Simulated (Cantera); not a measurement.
Feed: 1 mol c-C4F8, 1.9 mol H2, equilibrated at 3375 K and 100 Torr.

Method: chemical equilibrium by Gibbs-energy minimisation in Cantera with the NASA 1993 tables (ideal gas, pure condensed phases). Candidate condensed phases: C, C6H6, C7H8, C8H18; 95 gas species. The feed counts by its element totals alone. Rates play no part.

Base state: HF 0.407, F 0.366, CF 0.0839, C3 0.0803, CF2 0.0207, H 0.0183, C 0.00903, C2 0.00879 (mole fractions); condensed: C(graphite).

**Question.** What changes in the equilibrium state with this change: pressure from 100 Torr to 0.900 Torr?

**Answer.** 
```json
[
 {"species": "F", "before": "0.366", "after": "0.508"},
 {"species": "H", "before": "0.0183", "after": "0.217"},
 {"species": "C", "before": "0.00903", "after": "0.147"},
 {"species": "HF", "before": "0.407", "after": "0.0602"},
 {"species": "CF2", "before": "0.0207", "after": "5.29e-5"},
 {"species": "CF", "before": "0.0839", "after": "0.0171"},
 {"species": "C3", "before": "0.0803", "after": "0.0284"},
 {"species": "C2", "before": "0.00879", "after": "0.0211"},
 {"species": "CF3", "before": "2.99e-5", "after": "<1e-9"},
 {"species": "C2F2", "before": "3.00e-5", "after": "1.13e-8"},
 {"species": "C(graphite), mol", "before": "0.463", "after": "0"}
]
```

**Question.** What changes in the equilibrium state with this change: H2 from 1.9 to 20 mol?

**Answer.** 
```json
[
 {"species": "H", "before": "0.0183", "after": "0.526"},
 {"species": "HF", "before": "0.407", "after": "0.225"},
 {"species": "H2", "before": "0.000231", "after": "0.190"},
 {"species": "F", "before": "0.366", "after": "0.00705"},
 {"species": "CF2", "before": "0.0207", "after": "4.77e-6"},
 {"species": "C2H2 (acetylene)", "before": "3.77e-5", "after": "0.0119"},
 {"species": "CF", "before": "0.0839", "after": "0.00100"},
 {"species": "C3", "before": "0.0803", "after": "0.0191"},
 {"species": "CF3", "before": "2.99e-5", "after": "<1e-9"},
 {"species": "C2F2", "before": "3.00e-5", "after": "4.28e-9"},
 {"species": "CH2", "before": "8.70e-8", "after": "4.44e-5"},
 {"species": "C(graphite), mol", "before": "0.463", "after": "0"}
]
```

**Question.** What changes in the equilibrium state with this change: H2 from 1.9 to 7.8 mol?

**Answer.** 
```csv
species,before,after
HF,0.407,0.474
H,0.0183,0.328
H2,0.000231,0.0738
F,0.366,0.0239
CF,0.0839,0.00485
CF2,0.0207,7.81e-5
C2H,0.000824,0.0116
C3,0.0803,0.0558
CF3,2.99e-5,7.36e-9
C2F2,3.00e-5,1.00e-7
CH2,8.70e-8,2.46e-5
"C(graphite), mol",0.463,0
```
